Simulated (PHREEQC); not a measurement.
Consider water at 25 °C with 0.067 mol Cu(BF4)2 and 0.0024 mol KCl per kg of water. Closed to the air; pH follows from the charge balance.

The numbers come from PHREEQC with the ion-association model, wateq4f.dat.

Problem. Give the saturation index SI = log(IAP/K) of CuF2:2H2O (CuF2:2H2O), Atacamite (Cu2(OH)3Cl), before anything precipitates. Which could form?

Solution. CuF2:2H2O -2.44; Atacamite -5.66. All of them are undersaturated. (pH 2.61.)

Real BF4- forms and hydrolyses slowly; the run takes it at equilibrium.
